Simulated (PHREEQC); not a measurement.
0.036 mol of Pyrite (FeS2) reacts with 1 kg of water holding 80 mmol/kgw Na2SO4 at 25 °C by the database's rate law, with log area 1.4 (m² per mol), exponents 0.67, 0.5 (O2) and -0.11 (H+). Oxygen alone is held at its pressure in air (log pO2 = -0.68). The system is closed to CO2. Precipitation was switched off in this run.

Computed with PHREEQC (ion-association model, phreeqc.dat).

Task: Predict pH, dissolved Fe (mol/kgw) at time (s) = 50000, 3150000.

Result: 
```tsv
time (s)	pH	dissolved Fe (mol/kgw)
50000	4.88	1.73e-5
3150000	3.57	0.000761
```

Along this series the solution becomes supersaturated in solids that the run did not let form, among them Hematite.
